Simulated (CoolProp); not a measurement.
1-butene at 327.27 K and 0.152 MPa is throttled through a valve to 0.0447 MPa with no heat exchange. Each further row changes one setting.

Values from CoolProp's reference Helmholtz-energy equation of state, Lemmon 2005. It is a short technical equation, of lower accuracy than the large ones.

| case | temperature change (K) | final density (kg/m³) |
|---|---|---|
| as stated | (withheld) | 0.936 |
| outlet pressure 0.0134 MPa | (withheld) | (withheld) |
| outlet pressure 0.0581 MPa | (withheld) | (withheld) |

Question: Complete the blanks.

Answer: 
- as stated, temperature change (K): -2.2
- outlet pressure 0.0134 MPa, temperature change (K): -2.8
- outlet pressure 0.0134 MPa, final density (kg/m³): 0.279
- outlet pressure 0.0581 MPa, temperature change (K): -1.9
- outlet pressure 0.0581 MPa, final density (kg/m³): 1.22
